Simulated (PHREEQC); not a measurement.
PHREEQC input (ion-association model, phreeqc.dat):

```
SOLUTION 1
  temp 53
  units mol/kgw
  pH 7 charge
  F 0.10072
  Si 0.00012
  N(-3) 0.00024
  B 0.00048
  Cl 0.00026
END
```

Output (species under 1e-08 mol/kgw left out):

```
Initial solution 1.

-----------------------------Solution composition------------------------------

	Elements           Molality       Moles

	B                 4.800e-04   4.800e-04
	Cl                2.600e-04   2.600e-04
	F                 1.007e-01   1.007e-01
	N(-3)             2.400e-04   2.400e-04
	Si                1.200e-04   1.200e-04

----------------------------Description of solution----------------------------

                                       pH  =   2.134      Charge balance
                                       pe  =   4.000
    Specific Conductance (µS/cm,  53°C)  = 5006
                        Density (g/cm³)  =   0.98744
                               Volume (L)  =   1.01478
                        Activity of water  =   0.998
                 Ionic strength (mol/kgw)  =   8.393e-03
                       Mass of water (kg)  =   1.000e+00
                 Total alkalinity (eq/kg)  =  -1.007e-01
                       Temperature (°C)  =  53.00
                  Electrical balance (eq)  =  -1.209e-16
 Percent error, 100*(Cat-|An|)/(Cat+|An|)  =  -0.00
                               Iterations  =  14
                                  Total H  = 1.111122e+02
                                  Total O  = 5.550622e+01

----------------------------Distribution of species----------------------------

                                               Log       Log       Log    mole V
   Species          Molality    Activity  Molality  Activity     Gamma  cm³/mol

   H+              8.033e-03   7.349e-03    -2.095    -2.134    -0.039      0.00
   H2O             5.551e+01   9.982e-01     1.744    -0.001     0.000     18.26
B             4.800e-04
   BF4-            4.764e-04   4.307e-04    -3.322    -3.366    -0.044     (0)
   BF3OH-          3.462e-06   3.130e-06    -5.461    -5.504    -0.044     (0)
   BF2(OH)2-       1.443e-07   1.305e-07    -6.841    -6.884    -0.044     (0)
   H3BO3           1.457e-08   1.460e-08    -7.837    -7.836     0.001     40.80
Cl            2.600e-04
   Cl-             2.600e-04   2.348e-04    -3.585    -3.629    -0.044     18.27
F             1.007e-01
   HF              8.875e-02   8.893e-02    -1.052    -1.051     0.001     13.41
   F-              5.257e-03   4.745e-03    -2.279    -2.324    -0.045     -1.51
   HF2-            2.036e-03   1.841e-03    -2.691    -2.735    -0.044     22.70
   BF4-            4.764e-04   4.307e-04    -3.322    -3.366    -0.044     (0)
   SiF6-2          1.200e-04   8.094e-05    -3.921    -4.092    -0.171     43.36
   BF3OH-          3.462e-06   3.130e-06    -5.461    -5.504    -0.044     (0)
   BF2(OH)2-       1.443e-07   1.305e-07    -6.841    -6.884    -0.044     (0)
N(-3)         2.400e-04
   NH4+            2.400e-04   2.160e-04    -3.620    -3.666    -0.046     18.34
Si            1.200e-04
   SiF6-2          1.200e-04   8.094e-05    -3.921    -4.092    -0.171     43.36

------------------------------Saturation indices-------------------------------

  Phase               SI** log IAP   log K(326 K,   1 atm)

  Chalcedony       -7.52    -10.77   -3.25  SiO2
  H2(g)           -12.39    -15.53   -3.14  H2
  H2O(g)           -0.85     -0.00    0.85  H2O
  NH3(g)          -11.27     -9.99    1.27  NH3
  O2(g)           -50.02    -53.06   -3.04  O2
  Quartz           -7.17    -10.77   -3.60  SiO2
  SiO2(a)          -8.27    -10.77   -2.50  SiO2

**For a gas, SI = log10(fugacity). Fugacity = pressure * phi / 1 atm.
  For ideal gases, phi = 1.
```

Precipitation was switched off in this run. Complexes and solids missing from the database can't appear. At this temperature some constants are extrapolated from 25 °C, and those without enthalpy data are left unchanged. SiF6-2 is the database's only silicon fluoride. Real BF4- forms and hydrolyses slowly; the run takes it at equilibrium. Rows of some solids may be left out of the saturation table. The pe isn't typed and stays at its default of 4, so the indices of metals, sulfur and redox gases mean little. The printed conductance leaves out ions that have no diffusion coefficient in the database. Solids whose constants lack an enthalpy keep their 25 °C log K in the table.
